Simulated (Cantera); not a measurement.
A Cantera script and its output.

```python
import numpy as np
import cantera as ct

gas = ct.Solution("gri30.yaml")
gas.TPX = 1125, 1500000, {'C2H4': 0.41, 'O2': 4.84, 'N2': 45.5}
reactor = ct.IdealGasConstPressureReactor(gas, energy="on", clone=False)
net = ct.ReactorNet([reactor])
net.rtol, net.atol = 1e-08, 1e-16
show = ['C2H4', 'O2', 'NO2', 'HCO', 'H', 'NO']
times = np.geomspace(6e-06, 1, 16)

steps = ct.SolutionArray(gas, extra=["t"])
rows = []
print(f"{'t/s':>10s}{'T/K':>9s}{'P/Pa':>11s}" + "".join(f"{s:>11s}" for s in show))
for t in times:
    while net.time < t:
        t_next = net.step()
        steps.append(gas.state, t=t_next)
    rows.append([np.interp(t, steps.t, y) for y in (steps.T, steps.P, *steps(*show).X.T)])
    print(f"{t:10.3e}{rows[-1][0]:9.1f}{rows[-1][1]:11.4g}" + "".join(f"{x:11.3e}" for x in rows[-1][2:]))
rate = np.gradient(steps.T, steps.t)
print("integrator steps:", len(steps.t))
if steps.T.max() > steps.T[0] + 200:
    print(f"time of steepest temperature rise: {steps.t[rate.argmax()]:.4e} s")
gas.TPX = 1125, 1500000, {'C2H4': 0.41, 'O2': 4.84, 'N2': 45.5}
gas.equilibrate("HP")
print(f"equilibrium (HP): T = {gas.T:.1f} K  " + "  ".join(f"{s} {gas[s].X[0]:.3e}" for s in show))
```

Output:

```
       t/s      T/K       P/Pa       C2H4         O2        NO2        HCO          H         NO
 6.000e-06   1125.0    1.5e+06  8.079e-03  9.537e-02  1.224e-32  5.766e-17  9.422e-16  2.727e-25
 1.337e-05   1125.0    1.5e+06  8.079e-03  9.537e-02  7.315e-32  6.125e-17  9.857e-16  6.769e-25
 2.981e-05   1125.0    1.5e+06  8.079e-03  9.537e-02  4.034e-31  6.802e-17  1.068e-15  1.654e-24
 6.645e-05   1125.0    1.5e+06  8.079e-03  9.537e-02  2.235e-30  8.223e-17  1.244e-15  4.180e-24
 1.481e-04   1125.0    1.5e+06  8.079e-03  9.537e-02  1.372e-29  1.099e-16  1.606e-15  1.143e-23
 3.302e-04   1125.0    1.5e+06  8.079e-03  9.537e-02  9.618e-29  1.590e-16  2.327e-15  3.405e-23
 7.360e-04   1125.0    1.5e+06  8.079e-03  9.537e-02  8.994e-28  2.473e-16  3.900e-15  1.103e-22
 1.641e-03   1125.0    1.5e+06  8.079e-03  9.537e-02  1.373e-26  5.030e-16  9.008e-15  4.174e-22
 3.657e-03   1125.0    1.5e+06  8.079e-03  9.537e-02  5.961e-25  2.183e-15  4.282e-14  2.609e-21
 8.152e-03   1125.0    1.5e+06  8.079e-03  9.537e-02  5.078e-22  6.472e-14  1.234e-12  7.770e-20
 1.817e-02   1432.8    1.5e+06  6.050e-19  7.115e-02  8.013e-09  5.727e-15  5.967e-09  1.255e-07
 4.050e-02   1433.3    1.5e+06  6.229e-21  7.113e-02  2.142e-09  2.191e-18  2.194e-10  1.432e-07
 9.029e-02   1433.3    1.5e+06  5.826e-21  7.113e-02  2.169e-09  1.887e-18  2.142e-10  1.457e-07
 2.013e-01   1433.3    1.5e+06  5.251e-21  7.113e-02  2.237e-09  1.719e-18  2.142e-10  1.503e-07
 4.486e-01   1433.3    1.5e+06  4.167e-21  7.113e-02  2.387e-09  1.402e-18  2.142e-10  1.604e-07
 1.000e+00   1433.3    1.5e+06  2.488e-21  7.113e-02  2.722e-09  9.120e-19  2.142e-10  1.829e-07
integrator steps: 1795
time of steepest temperature rise: 1.2091e-02 s
equilibrium (HP): T = 1431.9 K  C2H4 2.834e-51  O2 7.085e-02  NO2 8.024e-06  HCO 1.772e-19  H 2.083e-10  NO 5.374e-04
```

Computed with Cantera and GRI-Mech 3.0 (53 species, 325 reactions). GRI-Mech 3.0 was tuned for natural gas; its chemistry of ethylene as a main component is partial and can be far from experiment. The pressure lies above the range GRI-Mech 3.0 was tuned for (to about 10 atm).
